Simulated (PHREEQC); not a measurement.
Part of a PHREEQC output (ion-association model, phreeqc.dat) (species under 1e-09 mol/kgw left out):

```
Initial solution 1.

-----------------------------Solution composition------------------------------

	Elements           Molality       Moles

	Ca                4.641e-03   4.641e-03
	Cl                2.709e-03   2.709e-03  Charge balance
	Cu(2)             3.257e-06   3.257e-06
	F                 3.721e-06   3.721e-06
	K                 3.197e-03   3.197e-03
	Mg                2.024e-03   2.024e-03
	Mn(2)             2.912e-06   2.912e-06
	Na                8.830e-03   8.830e-03
	O(0)              5.200e-04   5.200e-04
	S(6)              1.478e-02   1.478e-02

----------------------------Description of solution----------------------------

                                       pH  =   2.390
                                       pe  =  10.100
    Specific Conductance (µS/cm,  20°C)  = 3553
                        Density (g/cm³)  =   1.00005
                               Volume (L)  =   1.00204
                        Activity of water  =   0.999
                 Ionic strength (mol/kgw)  =   4.034e-02
                       Mass of water (kg)  =   1.000e+00
                 Total alkalinity (eq/kg)  =  -6.908e-03
                       Temperature (°C)  =  20.00
                  Electrical balance (eq)  =  -8.384e-12
 Percent error, 100*(Cat-|An|)/(Cat+|An|)  =  -0.00
                               Iterations  =   8
                                  Total H  = 1.110193e+02
                                  Total O  = 5.556586e+01

---------------------------------Redox couples---------------------------------

	Redox couple             pe  Eh (volts)

	O(-2)/O(0)          18.6562      1.0851

----------------------------Distribution of species----------------------------

                                               Log       Log       Log    mole V
   Species          Molality    Activity  Molality  Activity     Gamma  cm³/mol

   H+              4.718e-03   4.074e-03    -2.326    -2.390    -0.064      0.00
   H2O             5.551e+01   9.993e-01     1.744    -0.000     0.000     18.05
Ca            4.641e-03
   Ca+2            3.219e-03   1.617e-03    -2.492    -2.791    -0.299    -17.76
   CaSO4           1.380e-03   1.392e-03    -2.860    -2.856     0.004      7.30
   CaHSO4+         4.171e-05   3.481e-05    -4.380    -4.458    -0.078     (0)
Cl            2.709e-03
   Cl-             2.709e-03   2.246e-03    -2.567    -2.649    -0.081     18.06
   MnCl+           1.147e-08   9.619e-09    -7.940    -8.017    -0.076     -4.33
   CuCl+           6.277e-09   5.216e-09    -8.202    -8.283    -0.080      2.19
Cu(2)         3.257e-06
   Cu+2            2.164e-06   1.107e-06    -5.665    -5.956    -0.291    -26.14
   CuSO4           1.087e-06   1.097e-06    -5.964    -5.960     0.004     12.42
   CuCl+           6.277e-09   5.216e-09    -8.202    -8.283    -0.080      2.19
F             3.721e-06
   HF              3.030e-06   3.059e-06    -5.519    -5.514     0.004     12.26
   F-              6.618e-07   5.473e-07    -6.179    -6.262    -0.083     -1.23
   MgF+            2.686e-08   2.242e-08    -7.571    -7.649    -0.078    -10.46
   NaF             2.254e-09   2.275e-09    -8.647    -8.643     0.004      7.06
K             3.197e-03
   K+              3.098e-03   2.565e-03    -2.509    -2.591    -0.082      8.97
   KSO4-           9.861e-05   8.298e-05    -4.006    -4.081    -0.075     34.11
Mg            2.024e-03
   Mg+2            1.327e-03   6.800e-04    -2.877    -3.167    -0.290    -21.20
   MgSO4           6.970e-04   7.035e-04    -3.157    -3.153     0.004      5.63
   MgF+            2.686e-08   2.242e-08    -7.571    -7.649    -0.078    -10.46
Mn(2)         2.912e-06
   Mn+2            2.055e-06   1.051e-06    -5.687    -5.978    -0.291    -19.00
   MnSO4           8.454e-07   8.533e-07    -6.073    -6.069     0.004     24.92
   MnCl+           1.147e-08   9.619e-09    -7.940    -8.017    -0.076     -4.33
Na            8.830e-03
   Na+             8.620e-03   7.224e-03    -2.064    -2.141    -0.077     -1.52
   NaSO4-          2.096e-04   1.764e-04    -3.679    -3.754    -0.075     15.34
   NaF             2.254e-09   2.275e-09    -8.647    -8.643     0.004      7.06
O(0)          5.200e-04
   O2              2.600e-04   2.624e-04    -3.585    -3.581     0.004     29.98
S(6)          1.478e-02
   SO4-2           1.021e-02   5.031e-03    -1.991    -2.298    -0.307     14.41
   HSO4-           2.145e-03   1.791e-03    -2.669    -2.747    -0.078     40.06
   CaSO4           1.380e-03   1.392e-03    -2.860    -2.856     0.004      7.30
   MgSO4           6.970e-04   7.035e-04    -3.157    -3.153     0.004      5.63
   NaSO4-          2.096e-04   1.764e-04    -3.679    -3.754    -0.075     15.34
   KSO4-           9.861e-05   8.298e-05    -4.006    -4.081    -0.075     34.11
   CaHSO4+         4.171e-05   3.481e-05    -4.380    -4.458    -0.078     (0)
   CuSO4           1.087e-06   1.097e-06    -5.964    -5.960     0.004     12.42
   MnSO4           8.454e-07   8.533e-07    -6.073    -6.069     0.004     24.92

------------------------------Saturation indices-------------------------------

  Phase               SI** log IAP   log K(293 K,   1 atm)

  Fluorite         -4.65    -15.31  -10.66  CaF2
  Gypsum           -0.51     -5.09   -4.58  CaSO4:2H2O
  H2(g)           -25.02    -28.11   -3.09  H2
  H2O(g)           -1.63     -0.00    1.63  H2O
  Halite           -6.36     -4.79    1.57  NaCl
  Hausmannite     -40.90     21.38   62.29  Mn3O4
  Manganite       -14.05     11.29   25.34  MnOOH
  O2(g)            -0.73     -3.58   -2.85  O2
  Pyrochroite     -16.40     -1.20   15.20  Mn(OH)2
  Pyrolusite      -18.41     23.78   42.19  MnO2:H2O
  Sylvite          -6.11     -5.24    0.87  KCl

**For a gas, SI = log10(fugacity). Fugacity = pressure * phi / 1 atm.
  For ideal gases, phi = 1.
```

Task: What share of the F does its main species hold, and what mean charge does dissolved F carry?

Result: HF holds 81 % of the F; over all its species the charge per F is -0.17.

Precipitation was switched off in this run. Rows of some solids may be left out of the saturation table.
